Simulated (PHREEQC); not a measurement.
PHREEQC input (ion-association model, phreeqc.dat):

```
SOLUTION 1
  temp 25
  units mol/kgw
  pH 7 charge
  C(4) 0.062
  Na 0.062
  K 0.0062
  Cl 0.00082
  Li 0.00082
END
```

Output (species under 1e-12 mol/kgw left out):

```
Initial solution 1.

-----------------------------Solution composition------------------------------

	Elements           Molality       Moles

	C(4)              6.200e-02   6.200e-02
	Cl                8.200e-04   8.200e-04
	K                 6.200e-03   6.200e-03
	Li                8.200e-04   8.200e-04
	Na                6.200e-02   6.200e-02

----------------------------Description of solution----------------------------

                                       pH  =   8.949      Charge balance
                                       pe  =   4.000
    Specific Conductance (µS/cm,  25°C)  = 5522
                        Density (g/cm³)  =   1.00115
                               Volume (L)  =   1.00432
                        Activity of water  =   0.998
                 Ionic strength (mol/kgw)  =   7.012e-02
                       Mass of water (kg)  =   1.000e+00
                 Total alkalinity (eq/kg)  =   6.820e-02
                       Total CO2 (mol/kg)  =   6.200e-02
                       Temperature (°C)  =  25.00
                  Electrical balance (eq)  =  -6.316e-10
 Percent error, 100*(Cat-|An|)/(Cat+|An|)  =  -0.00
                               Iterations  =   7
                                  Total H  = 1.110680e+02
                                  Total O  = 5.569212e+01

----------------------------Distribution of species----------------------------

                                               Log       Log       Log    mole V
   Species          Molality    Activity  Molality  Activity     Gamma  cm³/mol

   OH-             1.139e-05   8.971e-06    -4.944    -5.047    -0.104     -3.81
   H+              1.340e-09   1.126e-09    -8.873    -8.949    -0.076      0.00
   H2O             5.551e+01   9.978e-01     1.744    -0.001     0.000     18.07
C(4)          6.200e-02
   HCO3-           5.444e-02   4.406e-02    -1.264    -1.356    -0.092     25.06
   CO3-2           4.278e-03   1.835e-03    -2.369    -2.736    -0.368     -4.36
   NaCO3-          2.020e-03   1.619e-03    -2.695    -2.791    -0.096     -0.48
   NaHCO3          1.155e-03   1.174e-03    -2.937    -2.930     0.007      1.80
   CO2             1.100e-04   1.117e-04    -3.959    -3.952     0.007     34.43
   (CO2)2          2.255e-10   2.292e-10    -9.647    -9.640     0.007     68.87
Cl            8.200e-04
   Cl-             8.200e-04   6.492e-04    -3.086    -3.188    -0.101     18.29
K             6.200e-03
   K+              6.200e-03   4.897e-03    -2.208    -2.310    -0.102      9.20
Li            8.200e-04
   Li+             8.200e-04   6.685e-04    -3.086    -3.175    -0.089     -1.19
Na            6.200e-02
   Na+             5.882e-02   4.738e-02    -1.230    -1.324    -0.094     -1.16
   NaCO3-          2.020e-03   1.619e-03    -2.695    -2.791    -0.096     -0.48
   NaHCO3          1.155e-03   1.174e-03    -2.937    -2.930     0.007      1.80

------------------------------Saturation indices-------------------------------

  Phase               SI** log IAP   log K(298 K,   1 atm)

  CO2(g)           -2.48     -3.95   -1.47  CO2
  H2(g)           -25.95    -29.05   -3.10  H2
  H2O(g)           -1.50     -0.00    1.50  H2O
  Halite           -6.08     -4.51    1.57  NaCl
  O2(g)           -31.40    -34.29   -2.89  O2
  Sylvite          -6.40     -5.50    0.90  KCl

**For a gas, SI = log10(fugacity). Fugacity = pressure * phi / 1 atm.
  For ideal gases, phi = 1.
```

No solid was allowed to form. Rows of some solids may be left out of the saturation table. The pe isn't typed and stays at its default of 4, so the indices of metals, sulfur and redox gases mean little.
